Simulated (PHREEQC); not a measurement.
# Metal-bearing waste water: speciation

Consider water at 25 °C with 0.12 mol ZnSO4, 0.021 mol CaCl2 and 0.0046 mol Na2SO4 per kg of water. Closed to the air; pH follows from the charge balance.

Model: ion-association model, phreeqc.dat, run in PHREEQC.

**Question.** Give the saturation index SI = log(IAP/K) of Gypsum (CaSO4:2H2O), Zn(OH)2(e) (Zn(OH)2), Halite (NaCl), before anything precipitates. Which could form?

**Answer.** Gypsum +0.23; Zn(OH)2(e) -2.41; Halite -5.33. Supersaturated: Gypsum. (pH 5.44.)
